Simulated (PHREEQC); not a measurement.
Part of a PHREEQC output (ion-association model, wateq4f.dat) (species under 1e-09 mol/kgw left out):

```
Initial solution 1.

-----------------------------Solution composition------------------------------

	Elements           Molality       Moles

	Cs                2.600e-02   2.600e-02
	F                 9.046e-02   9.046e-02
	K                 3.200e-02   3.200e-02
	Si                7.700e-05   7.700e-05

----------------------------Description of solution----------------------------

                                       pH  =   3.884      Charge balance
                                       pe  =   4.000
                        Activity of water  =   0.998
                 Ionic strength (mol/kgw)  =   5.823e-02
                       Mass of water (kg)  =   1.000e+00
                 Total alkalinity (eq/kg)  =  -3.246e-02
                       Temperature (°C)  =  85.00
                  Electrical balance (eq)  =  -7.134e-14
 Percent error, 100*(Cat-|An|)/(Cat+|An|)  =  -0.00
                               Iterations  =  11
                                  Total H  = 1.110446e+02
                                  Total O  = 5.550622e+01

----------------------------Distribution of species----------------------------

                                               Log       Log       Log    mole V
   Species          Molality    Activity  Molality  Activity     Gamma  cm³/mol

   H+              1.571e-04   1.306e-04    -3.804    -3.884    -0.080      0.00
   OH-             2.968e-09   2.312e-09    -8.528    -8.636    -0.108     (0)
   H2O             5.551e+01   9.976e-01     1.744    -0.001     0.000     18.60
Cs            2.600e-02
   Cs+             2.600e-02   2.054e-02    -1.585    -1.687    -0.102     (0)
F             9.046e-02
   F-              5.222e-02   4.069e-02    -1.282    -1.391    -0.108     (0)
   HF              2.589e-02   2.624e-02    -1.587    -1.581     0.006     (0)
   HF2-            5.780e-03   4.503e-03    -2.238    -2.347    -0.108     (0)
   H2F2            1.632e-04   1.654e-04    -3.787    -3.781     0.006     (0)
   SiF6-2          7.700e-05   3.094e-05    -4.114    -4.509    -0.396     (0)
K             3.200e-02
   K+              3.200e-02   2.498e-02    -1.495    -1.602    -0.108     (0)
Si            7.700e-05
   SiF6-2          7.700e-05   3.094e-05    -4.114    -4.509    -0.396     (0)
   H4SiO4          1.503e-09   1.524e-09    -8.823    -8.817     0.006     (0)

------------------------------Saturation indices-------------------------------

  Phase               SI** log IAP   log K(358 K,   1 atm)

  Chalcedony       -5.84     -8.82   -2.97  SiO2
  Cristobalite     -5.90     -8.82   -2.91  SiO2
  H2(g)           -15.77    -19.13   -3.37  H2
  H2O(g)           -0.22     -0.00    0.22  H2O
  O2(g)           -34.88    -37.99   -3.11  O2
  Quartz           -5.57     -8.82   -3.24  SiO2
  Silicagel        -6.34     -8.82   -2.47  SiO2
  SiO2(a)          -6.51     -8.82   -2.30  SiO2

**For a gas, SI = log10(fugacity). Fugacity = pressure * phi / 1 atm.
  For ideal gases, phi = 1.
```

Task: What share of the F does its main species hold, and what mean charge does dissolved F carry?

Result: F- holds 58 % of the F; over all its species the charge per F is -0.64.

Precipitation was switched off in this run. Away from 25 °C the constants follow the database's enthalpies or fits; those with neither stay at their 25 °C values. SiF6-2 is the database's only silicon fluoride. Rows of some solids may be left out of the saturation table. The pe isn't typed and stays at its default of 4, so the indices of metals, sulfur and redox gases mean little. Solids whose constants lack an enthalpy keep their 25 °C log K in the table.
